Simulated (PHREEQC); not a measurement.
Part of a PHREEQC output (ion-association model, phreeqc.dat) (species under 1e-09 mol/kgw left out):

```
Initial solution 1.

-----------------------------Solution composition------------------------------

	Elements           Molality       Moles

	Cl                7.920e-03   7.920e-03
	N(-3)             7.920e-03   7.920e-03
	Na                5.600e-03   5.600e-03
	S(6)              2.800e-03   2.800e-03

----------------------------Description of solution----------------------------

                                       pH  =   5.836      Charge balance
                                       pe  =   4.000
    Specific Conductance (µS/cm,  20°C)  = 1503
                        Density (g/cm³)  =   0.99871
                               Volume (L)  =   1.00212
                        Activity of water  =   1.000
                 Ionic strength (mol/kgw)  =   1.592e-02
                       Mass of water (kg)  =   1.000e+00
                 Total alkalinity (eq/kg)  =   2.489e-14
                       Temperature (°C)  =  20.00
                  Electrical balance (eq)  =   2.467e-12
 Percent error, 100*(Cat-|An|)/(Cat+|An|)  =   0.00
                               Iterations  =   5
                                  Total H  = 1.110441e+02
                                  Total O  = 5.551742e+01

----------------------------Distribution of species----------------------------

                                               Log       Log       Log    mole V
   Species          Molality    Activity  Molality  Activity     Gamma  cm³/mol

   H+              1.622e-06   1.458e-06    -5.790    -5.836    -0.047      0.00
   OH-             5.338e-09   4.695e-09    -8.273    -8.328    -0.056     -4.23
   H2O             5.551e+01   9.996e-01     1.744    -0.000     0.000     18.05
Cl            7.920e-03
   Cl-             7.920e-03   6.975e-03    -2.101    -2.156    -0.055     17.99
N(-3)         7.920e-03
   NH4+            7.760e-03   6.793e-03    -2.110    -2.168    -0.058     17.87
   NH4SO4-         1.581e-04   1.395e-04    -3.801    -3.855    -0.054     36.13
   NH3             1.847e-06   1.854e-06    -5.734    -5.732     0.002     24.19
Na            5.600e-03
   Na+             5.557e-03   4.915e-03    -2.255    -2.308    -0.053     -1.62
   NaSO4-          4.289e-05   3.803e-05    -4.368    -4.420    -0.052     14.68
S(6)          2.800e-03
   SO4-2           2.599e-03   1.594e-03    -2.585    -2.797    -0.212     14.14
   NH4SO4-         1.581e-04   1.395e-04    -3.801    -3.855    -0.054     36.13
   NaSO4-          4.289e-05   3.803e-05    -4.368    -4.420    -0.052     14.68
   HSO4-           2.301e-07   2.031e-07    -6.638    -6.692    -0.054     39.99

------------------------------Saturation indices-------------------------------

  Phase               SI** log IAP   log K(293 K,   1 atm)

  H2(g)           -19.71    -22.80   -3.09  H2
  H2O(g)           -1.63     -0.00    1.63  H2O
  Halite           -6.03     -4.46    1.57  NaCl
  NH3(g)           -7.63     -5.73    1.90  NH3
  O2(g)           -45.57    -48.42   -2.85  O2

**For a gas, SI = log10(fugacity). Fugacity = pressure * phi / 1 atm.
  For ideal gases, phi = 1.
```

Problem. What share of the S does its main species hold, and what mean charge does dissolved S carry?

Solution. SO4-2 holds 93 % of the S; over all its species the charge per S is -1.93.

No solid was allowed to form. Rows of some solids may be left out of the saturation table. The pe isn't typed and stays at its default of 4, so the indices of metals, sulfur and redox gases mean little.
